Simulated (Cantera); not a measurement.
## Equilibrium for carbon deposition, reforming and gasification: CH₄ + H₂O + H₂ + NH₃

Input: 1 mol CH₄, 0.35 mol H₂O, 54 mol H₂, a varied amount of NH₃, equilibrated at 0.0133 bar.

Cantera equilibrium calculation (NASA polynomials, part measured and part estimated; ideal gas, pure solids and liquids). Candidate condensed phases: C, C₆H₆, C₇H₈, C₈H₁₈, H₂O; 136 gas species. Equilibrium is a limit: real reactors are often held back by kinetics, nucleation or transport.

Stable condensed phases:

```
T in °C \ n(NH₃) in mol
          0.2 0.36 0.52 0.69 0.85    1  1.2  1.3  1.5  1.7  1.8
   2350     A    A    A    A    A    A    A    A    A    A    A
   2300     A    A    A    A    A    A    A    A    A    A    A
   2250     A    A    A    A    A    A    A    A    A    A    A
   2200     A    A    A    A    A    A    A    A    A    A    A
   2150     A    A    A    A    A    A    A    A    A    A    A
   2100     A    A    A    A    A    A    A    A    A    A    A
   2050     B    B    A    A    A    A    A    A    A    A    A
   2000     B    B    B    B    B    B    B    A    A    A    A
   1950     B    B    B    B    B    B    B    B    B    B    B
   1900     B    B    B    B    B    B    B    B    B    B    B
   1850     B    B    B    B    B    B    B    B    B    B    B
   1800     B    B    B    B    B    B    B    B    B    B    B
```

A: gas only; B: C.
